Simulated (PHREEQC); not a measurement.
Predominance of Fe at 25 °C: total Fe 4e-06 mol/kgw, in an inert sodium salt; pH is set by adding NaOH or an inert acid, and the ionic strength runs from 0.010 to 0.43 mol/kgw over the map. No CO2 enters from the air. The second axis is log10 of total P in mol/kgw; Fe is present as Fe(3), under 0.21 atm of O2. The run lets Goethite, Strengite precipitate or redissolve, and no other solid.  Each point names the form that holds most of the Fe.

Equilibrium calculation in PHREEQC: ion-association model, wateq4f.dat.

```
log total P | pH from 2 to 12 in steps of 0.83
  -1.2 | 3222111111111
  -1.7 | 3221111111111
  -2.2 | 3211111111111
  -2.7 | 3211111111111
  -3.2 | 3111111111111
  -3.7 | 3111111111111
  -4.2 | 1111111111111
  -4.7 | 1111111111111
  -5.2 | 1111111111111
  -5.7 | 1111111111111
  -6.2 | 1111111111111
  -6.7 | 1111111111111
  -7.2 | 1111111111111
```

Key: 1 = Goethite (solid), 2 = Strengite (solid), 3 = FeH2PO4+2.

Phases and species missing from the database can't appear, and slow reactions may keep a real system off this map. H3PO4, which wateq4f.dat lacks, is added to it with the constant of phreeqc.dat.
